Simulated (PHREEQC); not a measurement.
Part of a PHREEQC output (ion-association model, wateq4f.dat) (species under 1e-09 mol/kgw left out):

```
Initial solution 1.

-----------------------------Solution composition------------------------------

	Elements           Molality       Moles

	Cl                2.400e-03   2.400e-03
	Ni                1.200e-03   1.200e-03
	S(6)              3.100e-02   3.100e-02
	Zn                3.100e-02   3.100e-02

----------------------------Description of solution----------------------------

                                       pH  =   5.692      Charge balance
                                       pe  =   4.000
                        Activity of water  =   0.999
                 Ionic strength (mol/kgw)  =   7.365e-02
                       Mass of water (kg)  =   1.000e+00
                 Total alkalinity (eq/kg)  =   4.105e-15
                       Temperature (°C)  =  20.00
                  Electrical balance (eq)  =   4.772e-11
 Percent error, 100*(Cat-|An|)/(Cat+|An|)  =   0.00
                               Iterations  =  11
                                  Total H  = 1.110124e+02
                                  Total O  = 5.563022e+01

----------------------------Distribution of species----------------------------

                                               Log       Log       Log    mole V
   Species          Molality    Activity  Molality  Activity     Gamma  cm³/mol

   H+              2.424e-06   2.034e-06    -5.615    -5.692    -0.076      0.00
   OH-             4.244e-09   3.335e-09    -8.372    -8.477    -0.105     (0)
   H2O             5.551e+01   9.991e-01     1.744    -0.000     0.000     18.05
Cl            2.400e-03
   Cl-             2.358e-03   1.858e-03    -2.627    -2.731    -0.104     (0)
   ZnCl+           3.958e-05   3.135e-05    -4.403    -4.504    -0.101     (0)
   NiCl+           1.914e-06   1.531e-06    -5.718    -5.815    -0.097     (0)
   ZnOHCl          2.331e-07   2.371e-07    -6.632    -6.625     0.007     (0)
   ZnCl2           5.875e-08   5.975e-08    -7.231    -7.224     0.007     (0)
   NiCl2           1.016e-08   1.033e-08    -7.993    -7.986     0.007     (0)
Ni            1.200e-03
   Ni+2            8.002e-04   3.281e-04    -3.097    -3.484    -0.387     (0)
   NiSO4           3.975e-04   4.043e-04    -3.401    -3.393     0.007     (0)
   NiCl+           1.914e-06   1.531e-06    -5.718    -5.815    -0.097     (0)
   Ni(SO4)2-2      3.652e-07   1.497e-07    -6.438    -6.825    -0.387     (0)
   NiOH+           1.945e-08   1.556e-08    -7.711    -7.808    -0.097     (0)
   NiCl2           1.016e-08   1.033e-08    -7.993    -7.986     0.007     (0)
S(6)          3.100e-02
   SO4-2           1.594e-02   6.601e-03    -1.797    -2.180    -0.383     (0)
   ZnSO4           1.148e-02   1.167e-02    -1.940    -1.933     0.007     (0)
   Zn(SO4)2-2      1.589e-03   6.515e-04    -2.799    -3.186    -0.387     (0)
   NiSO4           3.975e-04   4.043e-04    -3.401    -3.393     0.007     (0)
   HSO4-           1.470e-06   1.173e-06    -5.833    -5.931    -0.098     (0)
   Ni(SO4)2-2      3.652e-07   1.497e-07    -6.438    -6.825    -0.387     (0)
Zn            3.100e-02
   Zn+2            1.789e-02   7.845e-03    -1.747    -2.105    -0.358     (0)
   ZnSO4           1.148e-02   1.167e-02    -1.940    -1.933     0.007     (0)
   Zn(SO4)2-2      1.589e-03   6.515e-04    -2.799    -3.186    -0.387     (0)
   ZnCl+           3.958e-05   3.135e-05    -4.403    -4.504    -0.101     (0)
   ZnOH+           3.591e-06   2.873e-06    -5.445    -5.542    -0.097     (0)
   ZnOHCl          2.331e-07   2.371e-07    -6.632    -6.625     0.007     (0)
   ZnCl2           5.875e-08   5.975e-08    -7.231    -7.224     0.007     (0)
   Zn(OH)2         2.343e-08   2.384e-08    -7.630    -7.623     0.007     (0)

------------------------------Saturation indices-------------------------------

  Phase               SI** log IAP   log K(293 K,   1 atm)

  Bianchite        -2.52     -4.29   -1.76  ZnSO4:6H2O
  Bunsenite        -4.85      7.90   12.75  NiO
  Goslarite        -2.29     -4.29   -2.00  ZnSO4:7H2O
  H2(g)           -19.38    -22.51   -3.13  H2
  H2O(g)           -1.64     -0.00    1.64  H2O
  Morenosite       -3.27     -5.67   -2.40  NiSO4:7H2O
  Ni(OH)2          -2.52      7.90   10.42  Ni(OH)2
  Ni4(OH)6SO4     -13.97     18.03   32.00  Ni4(OH)6SO4
  O2(g)           -46.14    -49.00   -2.85  O2
  Retgersite       -3.61     -5.67   -2.05  NiSO4:6H2O
  Zincite(c)       -2.14      9.28   11.41  ZnO
  Zincosite        -7.54     -4.29    3.25  ZnSO4
  Zn(OH)2-a        -3.17      9.28   12.45  Zn(OH)2
  Zn(OH)2-b        -2.47      9.28   11.75  Zn(OH)2
  Zn(OH)2-c        -2.92      9.28   12.20  Zn(OH)2
  Zn(OH)2-e        -2.22      9.28   11.50  Zn(OH)2
  Zn(OH)2-g        -2.43      9.28   11.71  Zn(OH)2
  Zn2(OH)2SO4      -2.51      4.99    7.50  Zn2(OH)2SO4
  Zn2(OH)3Cl       -5.07     10.13   15.20  Zn2(OH)3Cl
  Zn3O(SO4)2      -19.09      0.71   19.80  ZnO:2ZnSO4
  Zn4(OH)6SO4      -4.85     23.55   28.40  Zn4(OH)6SO4
  Zn5(OH)8Cl2      -8.96     29.54   38.50  Zn5(OH)8Cl2
  ZnCl2           -14.82     -7.57    7.25  ZnCl2
  ZnMetal         -36.32    -10.11   26.22  Zn
  ZnO(a)           -2.03      9.28   11.31  ZnO
  ZnSO4:H2O        -3.85     -4.29   -0.44  ZnSO4:H2O

**For a gas, SI = log10(fugacity). Fugacity = pressure * phi / 1 atm.
  For ideal gases, phi = 1.
```

### Question
What share of the Cl does its main species hold, and what mean charge does dissolved Cl carry?

### Answer
Cl- holds 98 % of the Cl; over all its species the charge per Cl is -0.97.

This is a speciation only: nothing precipitates in the calculation. Rows of some solids may be left out of the saturation table. The pe isn't typed and stays at its default of 4, so the indices of metals, sulfur and redox gases mean little.
